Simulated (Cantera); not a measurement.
Cantera run:

```python
import numpy as np
import cantera as ct

gas_names = """
    C CCL CCL2 CCL3 CCL4 CH CHCL CHCL3 CH2 CH2CL2 CH3 CH3CL CH4 C2 C2CL2 C2CL4 C2CL6 C2H C2HCL
    C2H2,acetylene C2H2,vinylidene C2H3,vinyl C2H4 C2H5 C2H6 C3 C3H3,propargyl C3H4,allene C3H4,propyne
    C3H4,cyclo- C3H5,allyl C3H6,propylene C3H6,cyclo- C3H7,n-propyl C3H7,i-propyl C3H8 C4 C4H2
    C4H4,1,3-cyclo- C4H6,butadiene C4H6,2-butyne C4H6,cyclo- C4H8,1-butene C4H8,cis2-buten
    C4H8,tr2-butene C4H8,isobutene C4H8,cyclo- C4H9,n-butyl C4H9,i-butyl C4H9,s-butyl C4H9,t-butyl
    C4H10,isobutane C4H10,n-butane C5 C5H6,1,3cyclo- C5H8,cyclo- C5H10,1-pentene C5H10,cyclo-
    C5H11,pentyl C5H11,t-pentyl C5H12,n-pentane C5H12,i-pentane CH3C(CH3)2CH3 C6H2 C6H5,phenyl C6H6
    C6H10,cyclo- C6H12,1-hexene C6H12,cyclo- C6H13,n-hexyl C7H7,benzyl C7H8 C7H14,1-heptene
    C7H15,n-heptyl C7H16,n-heptane C8H8,styrene C8H10,ethylbenz C8H16,1-octene C8H17,n-octyl
    C8H18,isooctane C8H18,n-octane C9H19,n-nonyl C10H8,naphthale C10H21,n-decyl C12H9,o-bipheny
    C12H10,bipheny CL CL2 H HCL H2 Si SiC SiC2 SiC4H12 SiCL SiCL2 SiCL3 SiCL4 SiH SiHCL3 SiH2 SiH2CL2
    SiH3 SiH3CL SiH4 Si2 Si2C Si3
""".split()
cond_names = """
    C(gr) C6H6(L) C7H8(L) C8H18(L),n-octa Si(cr) Si(L) SiC(b)
""".split()


def load(file, names, dense=False):
    # The tables refer to 1 bar. Condensed volumes are neglected.
    table = {s.name: s for s in ct.Species.list_from_file(file)}
    out = []
    for n in names:
        d = dict(table[n].input_data)
        d["thermo"] = dict(d["thermo"], **{"reference-pressure": 1e5})
        if dense:
            d["equation-of-state"] = {"model": "constant-volume", "density": "1e6 g/cm^3"}
        out.append(ct.Species.from_dict(d))
    return out


gas = ct.Solution(thermo="ideal-gas", species=load("nasa_gas.yaml", gas_names))
cond = {s.name: ct.Solution(thermo="fixed-stoichiometry", species=[s], name=s.name)
        for s in load("nasa_condensed.yaml", cond_names, dense=True)}
atoms = {
    'CH3Cl': {'C': 1, 'H': 3, 'CL': 1},
    'Si': {'Si': 1},
}
top_T = {'C(gr)': 4500, 'SiC(b)': 3050}  # K; cautious upper limits of use, not melting points


def equilibrate(T, P, feed):
    n = {}
    for name, mol in feed.items():
        for a, k in atoms[name].items():
            n[a] = n.get(a, 0.0) + k * mol
    gas.TPX = T, P, n
    mass = sum(n.values()) * gas.mean_molecular_weight
    gas.equilibrate("TP")
    valid = [c for c in cond.values() if c.min_temp <= T <= top_T.get(c.name, c.max_temp)]
    mix = ct.Mixture([(gas, mass / gas.mean_molecular_weight)] + [(c, 0.0) for c in valid])
    mix.T, mix.P = T, P
    mix.equilibrate("TP", solver="vcs", rtol=1e-11, max_steps=5000)
    return mix


results = []
feed = {'CH3Cl': 1, 'Si': 0.65}  # mol
P = 7.8  # Pa
for T in [898, 1048, 1198, 1348, 1498, 1648, 1798, 1948, 2098, 2248, 2398, 2548, 2698, 2848]:
    mix = equilibrate(T, P, feed)
    results.append((T, P, feed, dict(zip(mix.species_names, mix.species_moles))))

top = {s: max(r[3][s] / sum(r[3][g] for g in gas_names) for r in results) for s in gas_names}
cols = sorted((s for s in top if top[s] > 1e-06), key=lambda s: -top[s])[:5]
seen = [c for c in cond_names if any(r[3].get(c, 0) > 1e-12 for r in results)]
print("log10 of partial pressures in bar; condensed amounts in mol")
print(f"{'T/K':>10s}" + "".join(f"{s[:9]:>10s}" for s in cols + seen))
for T, P, feed, n in results:
    ng = sum(n[g] for g in gas_names)
    print(f"{T:10.4g}" + "".join(f"{np.log10(max(n[s] / ng * P / 1e5, 1e-99)):10.3f}" for s in cols)
          + "".join(f"{n.get(c, 0):10.4g}" for c in seen))
```

It prints:

```
log10 of partial pressures in bar; condensed amounts in mol
       T/K        H2         H       HCL        CL        Si     C(gr)    SiC(b)
       898    -4.303   -12.113    -4.620   -12.440   -22.252    0.4546    0.5454
      1048    -4.391   -10.307    -4.436   -10.393   -17.915    0.3679    0.6321
      1198    -4.406    -8.924    -4.415    -8.995   -14.669    0.3556    0.6444
      1348    -4.404    -7.838    -4.419    -7.931   -12.150    0.3606    0.6394
      1498    -4.400    -6.965    -4.429    -7.087   -10.139     0.371    0.6289
      1648    -4.397    -6.249    -4.449    -6.406    -8.498     0.386    0.6139
      1798    -4.402    -5.654    -4.486    -5.855    -7.133    0.4048    0.5947
      1948    -4.436    -5.165    -4.566    -5.420    -5.981    0.4477    0.5487
      2098    -4.595    -4.809    -4.790    -5.138    -4.995    0.7924    0.1431
      2248    -4.838    -4.553    -5.051    -4.906    -4.917    0.8614         0
      2398    -5.187    -4.396    -5.458    -4.814    -4.992    0.7684         0
      2548    -5.656    -4.338    -5.960    -4.794    -5.067    0.4824         0
      2698    -6.178    -4.338    -6.490    -4.808    -5.075         0         0
      2848    -6.661    -4.345    -6.973    -4.820    -5.039         0         0
```

Equilibrium computed with Cantera from the NASA thermochemical tables; the gas is ideal and each condensed phase is pure. The tables' values for SiCl, SiCl3 are old estimates; treat these amounts as uncertain.
